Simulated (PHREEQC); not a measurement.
A made-up water analysis in mmol/kgw, 25 °C, pH 6.52, pe 11.1: Na 567; K 3.03; Ca 11.2; Mg 9.89; Cl 441; S(6) 78.9; Alkalinity (meq/kgw) 0.0175; Sr 1.36.

Valence states are taken as typed.

Equilibrium calculation in PHREEQC: ion-association model, phreeqc.dat.

```csv
quantity,before,after
ionic strength (mol/kgw),0.631,0.631
SO4-2 (mol/kgw),0.0470,0.0470
NaSO4- (mol/kgw),0.0252,0.0252
Ca+2 (mol/kgw),0.00836,0.00836
MgSO4 (mol/kgw),0.00336,0.00336
SI of Gypsum (CaSO4:2H2O),-0.17,-0.17
SI of Celestite (SrSO4),+0.99,+0.99
```

Q: Which change was made?
A) pH from 6.52 to 7.52 at the same alkalinity
B) temperature from 25 to 40 °C at the same typed pH
C) pH from 6.52 to 7.02 at the same alkalinity

A: A, pH from 6.52 to 7.52 at the same alkalinity

Precipitation was switched off in this run. Some of these states are supersaturated (in Celestite, for instance).
